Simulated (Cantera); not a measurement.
A Cantera script and what it prints.

```python
import numpy as np
import cantera as ct

gas_names = [...]  # 139 gases of nasa_gas.yaml made of C, H, N, O, Ti
cond_names = """
    C(gr) C6H6(L) C7H8(L) C8H18(L),n-octa H2O(s) H2O(L) Ti(a) Ti(b) Ti(L) TiC(s) TiC(L) TiN(s) TiN(L)
    TiO(a) TiO(b) TiO(L) TiO2(ru) TiO2(L) Ti2O3(a) Ti2O3(b) Ti2O3(L) Ti3O5(a) Ti3O5(b) Ti3O5(L) Ti4O7(s)
    Ti4O7(L)
""".split()


# ... load() reads the species with a 1 bar reference pressure and builds the phases ...
atoms = {
    'Ti(NMe2)4': {'Ti': 1, 'C': 8, 'H': 24, 'N': 4},
    'H2O': {'H': 2, 'O': 1},
    'H2': {'H': 2},
}
top_T = {'C(gr)': 4500}  # K; cautious upper limits of use, not melting points


# ... equilibrate(T, P, feed) seeds the gas with the atoms and calls Mixture.equilibrate('TP', solver="vcs", rtol=1e-11, max_steps=5000) ...
results = []
feed = {'Ti(NMe2)4': 1, 'H2O': 3.4, 'H2': 6}  # mol
T = 1625  # K
P = 1000  # Pa
mix = equilibrate(T, P, feed)
results.append((T, P, feed, dict(zip(mix.species_names, mix.species_moles))))
print(gas.report(threshold=1e-05))
for i in range(1, mix.n_phases):
    print(f"{mix.phase(i).name:16s} {mix.phase_moles(i):12.5e} mol")
```

Result:

```
       temperature   1625 K
          pressure   1000 Pa
           density   0.00053731 kg/m^3
  mean mol. weight   7.2596 kg/kmol
   phase of matter   gas

                          1 kg             1 kmol
                     ---------------   ---------------
          enthalpy        3.7402e+06        2.7153e+07  J
   internal energy        1.8791e+06        1.3642e+07  J
           entropy             32885        2.3873e+05  J/K
    Gibbs function       -4.9698e+07       -3.6079e+08  J
 heat capacity c_p            4595.6             33362  J/K
 heat capacity c_v            3450.3             25047  J/K

                      mass frac. Y      mole frac. X     chem. pot. / RT
                     ---------------   ---------------   ---------------
                CO           0.48934           0.12683           -41.867
    C2H2,acetylene        0.00010173        2.8364e-05           -28.354
                 H        8.7489e-05         0.0006301           -11.835
               HCN         0.0021602        0.00058027            -30.91
               HNC        5.3011e-05         1.424e-05            -30.91
                H2            0.2215            0.7976            -23.67
                N2           0.28674          0.074307           -33.466
     [ +132 minor]        2.3426e-05        1.0417e-05

C(gr)             3.58231e+00 mol
Ti(b)             0.00000e+00 mol
TiC(s)            1.00000e+00 mol
TiN(s)            0.00000e+00 mol
TiO(b)            0.00000e+00 mol
TiO2(ru)          0.00000e+00 mol
Ti2O3(b)          0.00000e+00 mol
Ti3O5(b)          0.00000e+00 mol
Ti4O7(s)          0.00000e+00 mol
```

These are equilibrium values from Cantera (NASA tables, ideal gas, pure condensed phases), not measurements of a reactor. The feed counts by its element totals alone. TiC: taken at fixed stoichiometry.
